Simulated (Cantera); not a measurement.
A Cantera script and its output.

```python
import numpy as np
import cantera as ct

gas = ct.Solution("gri30.yaml")
gas.TPX = 1423, 83000, {'C2H4': 0.028, 'O2': 0.035, 'N2': 1}
reactor = ct.IdealGasConstPressureReactor(gas, energy="off", clone=False)
net = ct.ReactorNet([reactor])
net.rtol, net.atol = 1e-08, 1e-18
show = ['C2H4', 'O2', 'HCO', 'C2H', 'C2H6']
times = np.geomspace(5e-05, 60, 14)

steps = ct.SolutionArray(gas, extra=["t"])
rows = []
print(f"{'t/s':>10s}{'T/K':>9s}{'P/Pa':>11s}" + "".join(f"{s:>11s}" for s in show))
for t in times:
    while net.time < t:
        t_next = net.step()
        steps.append(gas.state, t=t_next)
    rows.append([np.interp(t, steps.t, y) for y in (steps.T, steps.P, *steps(*show).X.T)])
    print(f"{t:10.3e}{rows[-1][0]:9.1f}{rows[-1][1]:11.4g}" + "".join(f"{x:11.3e}" for x in rows[-1][2:]))
rate = np.gradient(steps.T, steps.t)
print("integrator steps:", len(steps.t))
if steps.T.max() > steps.T[0] + 200:
    print(f"time of steepest temperature rise: {steps.t[rate.argmax()]:.4e} s")
gas.TPX = 1423, 83000, {'C2H4': 0.028, 'O2': 0.035, 'N2': 1}
gas.equilibrate("TP")
print(f"equilibrium (TP): T = {gas.T:.1f} K  " + "  ".join(f"{s} {gas[s].X[0]:.3e}" for s in show))
```

Result:

```
       t/s      T/K       P/Pa       C2H4         O2        HCO        C2H       C2H6
 5.000e-05   1423.0    8.3e+04  2.634e-02  3.292e-02  1.446e-08  2.209e-13  9.713e-12
 1.468e-04   1423.0    8.3e+04  1.387e-02  2.089e-02  2.734e-05  4.427e-07  9.388e-05
 4.308e-04   1423.0    8.3e+04  3.925e-03  7.409e-03  1.734e-06  9.669e-08  1.512e-04
 1.264e-03   1423.0    8.3e+04  1.326e-03  3.196e-03  1.854e-07  3.451e-08  7.547e-05
 3.711e-03   1423.0    8.3e+04  4.753e-04  1.378e-03  2.161e-08  1.279e-08  3.445e-05
 1.089e-02   1423.0    8.3e+04  2.045e-04  5.635e-04  3.349e-09  4.942e-09  1.440e-05
 3.197e-02   1423.0    8.3e+04  1.080e-04  2.085e-04  7.434e-10  1.968e-09  5.219e-06
 9.384e-02   1423.0    8.3e+04  7.269e-05  6.551e-05  2.322e-10  8.139e-10  1.608e-06
 2.754e-01   1423.0    8.3e+04  6.241e-05  1.454e-05  1.023e-10  3.973e-10  5.256e-07
 8.084e-01   1423.0    8.3e+04  6.178e-05  9.502e-07  7.369e-11  2.915e-10  3.106e-07
 2.373e+00   1423.0    8.3e+04  6.446e-05  6.354e-10  7.107e-11  2.753e-10  2.775e-07
 6.965e+00   1423.0    8.3e+04  6.768e-05  6.257e-14  7.029e-11  2.601e-10  2.491e-07
 2.044e+01   1423.0    8.3e+04  6.719e-05  5.547e-14  7.202e-11  2.404e-10  2.217e-07
 6.000e+01   1423.0    8.3e+04  6.170e-05  4.867e-14  7.811e-11  2.007e-10  1.765e-07
integrator steps: 2383
equilibrium (TP): T = 1423.0 K  C2H4 1.063e-15  O2 2.037e-14  HCO 1.284e-10  C2H 1.965e-21  C2H6 5.925e-19
```

Cantera simulation using GRI-Mech 3.0 (53 species, 325 reactions); the numbers are that mechanism's predictions, not measurements. GRI-Mech 3.0 was tuned for natural gas; its chemistry of ethylene as a main component is partial and can be far from experiment. The temperature is held fixed by assumption; the heat of reaction is taken as removed at once.
